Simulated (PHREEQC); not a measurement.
Spent oxide etchant

Dissolve 0.014 mol/kgw NH4HF2, 0.091 mol/kgw (NH4)2SiF6, 0.014 mol/kgw HBF4 and 0.00046 mol/kgw H2SO4 at 25 °C. Closed to the air; pH follows from the charge balance.

Model: ion-association model, phreeqc.dat, run in PHREEQC.

Task: Give the saturation index SI = log(IAP/K) of Chalcedony (SiO2), SiO2(a) (SiO2), Quartz (SiO2), before anything precipitates. Which could form?

Result: Chalcedony -4.12; SiO2(a) -4.96; Quartz -3.69. All of them are undersaturated. (pH 2.31.)

SiF6-2 is the database's only silicon fluoride. Real BF4- forms and hydrolyses slowly; the run takes it at equilibrium.
